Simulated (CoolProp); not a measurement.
The fluid at 360.4 K and 14.1 MPa is throttled through a valve to 5.99 MPa with no heat exchange. The same conditions are run with several fluids, on thermodynamics alone (safety and materials aside).

Values from CoolProp's reference Helmholtz-energy equation of state of each fluid (CHF3 (R23): Penoncello 2003; nitrogen: Span 2000; R143a: Lemmon and Jacobsen 2000; CH2F2 (R32): Tillner-Roth 1997; ethylene: Smukala 2000).

Problem. Rank CHF3 (R23), nitrogen, R143a, CH2F2 (R32), ethylene by temperature change (K), highest first.

Solution. nitrogen (-7.2), R143a (-8.0), CH2F2 (R32) (-11.9), CHF3 (R23) (-40.6), ethylene (-45.1)

```
fluid          final phase  final density (kg/m³)
-----------  -------------  ---------------------
CHF3 (R23)   supercritical                    305
nitrogen     supercritical                   56.4
R143a        supercritical                    693
CH2F2 (R32)         liquid                    664
ethylene     supercritical                   98.9
```
